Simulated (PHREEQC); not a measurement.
PHREEQC input (ion-association model, phreeqc.dat):

```
SOLUTION 1
  temp 5
  units mol/kgw
  pH 7 charge
  S(6) 0.031
  N(-3) 0.062
  Br 0.059
  K 0.059
END
```

Output (species under 1e-10 mol/kgw left out):

```
Initial solution 1.

-----------------------------Solution composition------------------------------

	Elements           Molality       Moles

	Br                5.900e-02   5.900e-02
	K                 5.900e-02   5.900e-02
	N(-3)             6.200e-02   6.200e-02
	S(6)              3.100e-02   3.100e-02

----------------------------Description of solution----------------------------

                                       pH  =   5.793      Charge balance
                                       pe  =   4.000
    Specific Conductance (µS/cm,   5°C)  = 7671
                        Density (g/cm³)  =   1.00773
                               Volume (L)  =   1.00336
                        Activity of water  =   0.997
                 Ionic strength (mol/kgw)  =   1.367e-01
                       Mass of water (kg)  =   1.000e+00
                 Total alkalinity (eq/kg)  =   2.084e-16
                       Temperature (°C)  =   5.00
                  Electrical balance (eq)  =   7.910e-15
 Percent error, 100*(Cat-|An|)/(Cat+|An|)  =   0.00
                               Iterations  =   5
                                  Total H  = 1.112604e+02
                                  Total O  = 5.563022e+01

----------------------------Distribution of species----------------------------

                                               Log       Log       Log    mole V
   Species          Molality    Activity  Molality  Activity     Gamma  cm³/mol

   H+              1.971e-06   1.611e-06    -5.705    -5.793    -0.088      0.00
   OH-             1.551e-09   1.153e-09    -8.809    -8.938    -0.129     -5.10
   H2O             5.551e+01   9.965e-01     1.744    -0.002     0.000     18.02
Br            5.900e-02
   Br-             5.900e-02   4.331e-02    -1.229    -1.363    -0.134     23.32
K             5.900e-02
   K+              5.686e-02   4.249e-02    -1.245    -1.372    -0.127      8.36
   KSO4-           2.137e-03   1.656e-03    -2.670    -2.781    -0.111     33.48
N(-3)         6.200e-02
   NH4+            5.649e-02   4.088e-02    -1.248    -1.389    -0.140     17.18
   NH4SO4-         5.509e-03   4.246e-03    -2.259    -2.372    -0.113     30.21
   NH3             3.071e-06   3.169e-06    -5.513    -5.499     0.014     23.02
S(6)          3.100e-02
   SO4-2           2.335e-02   8.062e-03    -1.632    -2.094    -0.462     11.34
   NH4SO4-         5.509e-03   4.246e-03    -2.259    -2.372    -0.113     30.21
   KSO4-           2.137e-03   1.656e-03    -2.670    -2.781    -0.111     33.48
   HSO4-           1.101e-06   8.485e-07    -5.958    -6.071    -0.113     38.46

------------------------------Saturation indices-------------------------------

  Phase               SI** log IAP   log K(278 K,   1 atm)

  H2(g)           -19.61    -22.64   -3.03  H2
  H2O(g)           -2.06     -0.00    2.06  H2O
  NH3(g)           -7.75     -5.50    2.25  NH3
  O2(g)           -51.30    -54.01   -2.71  O2

**For a gas, SI = log10(fugacity). Fugacity = pressure * phi / 1 atm.
  For ideal gases, phi = 1.
```

Precipitation was switched off in this run. Complexes and solids missing from the database can't appear. At this temperature some constants are extrapolated from 25 °C, and those without enthalpy data are left unchanged. Rows of some solids may be left out of the saturation table. The pe isn't typed and stays at its default of 4, so the indices of metals, sulfur and redox gases mean little. The printed conductance leaves out ions that have no diffusion coefficient in the database. Solids whose constants lack an enthalpy keep their 25 °C log K in the table.
